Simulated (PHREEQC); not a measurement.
Part of a PHREEQC output (ion-association model, phreeqc.dat) (species under 1e-09 mol/kgw left out):

```
Initial solution 1.

-----------------------------Solution composition------------------------------

	Elements           Molality       Moles

	B                 3.100e-07   3.100e-07
	Cu(2)             1.600e-04   1.600e-04
	S(6)              2.480e-04   2.480e-04

----------------------------Description of solution----------------------------

                                       pH  =   3.776      Charge balance
                                       pe  =   4.000
    Specific Conductance (µS/cm,  20°C)  = 99
                        Density (g/cm³)  =   0.99824
                               Volume (L)  =   1.00180
                        Activity of water  =   1.000
                 Ionic strength (mol/kgw)  =   8.752e-04
                       Mass of water (kg)  =   1.000e+00
                 Total alkalinity (eq/kg)  =  -1.760e-04
                       Temperature (°C)  =  20.00
                  Electrical balance (eq)  =   8.825e-17
 Percent error, 100*(Cat-|An|)/(Cat+|An|)  =   0.00
                               Iterations  =   9
                                  Total H  = 1.110126e+02
                                  Total O  = 5.550721e+01

----------------------------Distribution of species----------------------------

                                               Log       Log       Log    mole V
   Species          Molality    Activity  Molality  Activity     Gamma  cm³/mol

   H+              1.728e-04   1.674e-04    -3.762    -3.776    -0.014      0.00
   H2O             5.551e+01   1.000e+00     1.744    -0.000     0.000     18.05
B             3.100e-07
   H3BO3           3.100e-07   3.101e-07    -6.509    -6.509     0.000     38.83
Cu(2)         1.600e-04
   Cu+2            1.544e-04   1.355e-04    -3.811    -3.868    -0.057    -26.57
   CuSO4           5.603e-06   5.604e-06    -5.252    -5.252     0.000     12.42
   CuOH+           8.367e-09   8.094e-09    -8.077    -8.092    -0.014     (0)
S(6)          2.480e-04
   SO4-2           2.392e-04   2.097e-04    -3.621    -3.678    -0.057     13.79
   CuSO4           5.603e-06   5.604e-06    -5.252    -5.252     0.000     12.42
   HSO4-           3.172e-06   3.069e-06    -5.499    -5.513    -0.014     39.91

------------------------------Saturation indices-------------------------------

  Phase               SI** log IAP   log K(293 K,   1 atm)

  H2(g)           -15.59    -18.68   -3.09  H2
  H2O(g)           -1.63     -0.00    1.63  H2O
  O2(g)           -53.81    -56.66   -2.85  O2

**For a gas, SI = log10(fugacity). Fugacity = pressure * phi / 1 atm.
  For ideal gases, phi = 1.
```

What share of the S does its main species hold, and what mean charge does dissolved S carry?

SO4-2 holds 96 % of the S; over all its species the charge per S is -1.94.

No solid was allowed to form. Rows of some solids may be left out of the saturation table. The pe isn't typed and stays at its default of 4, so the indices of metals, sulfur and redox gases mean little.
